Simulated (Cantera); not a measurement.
Input: 1 mol SiH4, a varied amount of C2H2, 1.3 mol H2, held at 10.0 mbar.

Cantera equilibrium calculation (NASA polynomials, part measured and part estimated; ideal gas, pure solids and liquids). Candidate condensed phases: C, C6H6, C7H8, C8H18, Si, SiC; 87 gas species. Mutual solubility and eutectic melting of coexisting phases are not modelled. Kinetics and transport are ignored.

Stable condensed phases, one row left out:

```
T in K \ n(C2H2) in mol
         0.027  0.09  0.15  0.22  0.28  0.34   0.4  0.47  0.53  0.59  0.66  0.72
   2375      A     B     B     B     B     B     B     C     C     C     C     C
   2300      D     D     D     D     B     B     B     B     C     C     C     C
   2225      D     D     D     D     D     D     B     B     C     C     C     C
   2075      D     D     D     D     D     D     D     D     C     C     C     C
   2000      D     D     D     D     D     D     D     D     C     C     C     C
   1925      D     D     D     D     D     D     D     D     C     C     C     C
   1850      D     D     D     D     D     D     D     D     C     C     C     C
   1775      D     D     D     D     D     D     D     D     C     C     C     C
```

A: Si; B: SiC; C: C + SiC; D: Si + SiC.

Question: Give the row for 2150 K.

Answer: 0.027: Si + SiC; 0.09: Si + SiC; 0.15: Si + SiC; 0.22: Si + SiC; 0.28: Si + SiC; 0.34: Si + SiC; 0.4: Si + SiC; 0.47: SiC; 0.53: C + SiC; 0.59: C + SiC; 0.66: C + SiC; 0.72: C + SiC.
